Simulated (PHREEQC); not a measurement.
Part of a PHREEQC output (ion-association model, wateq4f.dat) (species under 1e-09 mol/kgw left out):

```
Initial solution 1.

-----------------------------Solution composition------------------------------

	Elements           Molality       Moles

	F                 8.148e-02   8.148e-02
	N(-3)             4.800e-04   4.800e-04

----------------------------Description of solution----------------------------

                                       pH  =   2.182      Charge balance
                                       pe  =   4.000
                        Activity of water  =   0.999
                 Ionic strength (mol/kgw)  =   7.608e-03
                       Mass of water (kg)  =   1.000e+00
                 Total alkalinity (eq/kg)  =  -8.100e-02
                       Temperature (°C)  =  25.00
                  Electrical balance (eq)  =  -4.747e-11
 Percent error, 100*(Cat-|An|)/(Cat+|An|)  =  -0.00
                               Iterations  =   8
                                  Total H  = 1.110954e+02
                                  Total O  = 5.550622e+01

----------------------------Distribution of species----------------------------

                                               Log       Log       Log    mole V
   Species          Molality    Activity  Molality  Activity     Gamma  cm³/mol

   H+              7.128e-03   6.571e-03    -2.147    -2.182    -0.035      0.00
   H2O             5.551e+01   9.986e-01     1.744    -0.001     0.000     18.07
F             8.148e-02
   HF              5.609e-02   5.619e-02    -1.251    -1.250     0.001     (0)
   H2F2            8.214e-03   8.229e-03    -2.085    -2.085     0.001     (0)
   F-              6.259e-03   5.702e-03    -2.204    -2.244    -0.040     (0)
   HF2-            1.349e-03   1.229e-03    -2.870    -2.910    -0.040     (0)
N(-3)         4.800e-04
   NH4+            4.800e-04   4.380e-04    -3.319    -3.359    -0.040     (0)

------------------------------Saturation indices-------------------------------

  Phase               SI** log IAP   log K(298 K,   1 atm)

  H2(g)           -12.36    -15.51   -3.15  H2
  H2O(g)           -1.51     -0.00    1.51  H2O
  NH3(g)          -12.19    -10.42    1.77  NH3
  O2(g)           -58.46    -61.35   -2.89  O2

**For a gas, SI = log10(fugacity). Fugacity = pressure * phi / 1 atm.
  For ideal gases, phi = 1.
```

### Question
What share of the F does its main species hold, and what mean charge does dissolved F carry?

### Answer
HF holds 69 % of the F; over all its species the charge per F is -0.09.

Precipitation was switched off in this run. wateq4f.dat counts part of the HF as a dimer, H2F2, which phreeqc.dat doesn't know; its constant is uncertain. Rows of some solids may be left out of the saturation table. The pe isn't typed and stays at its default of 4, so the indices of metals, sulfur and redox gases mean little.
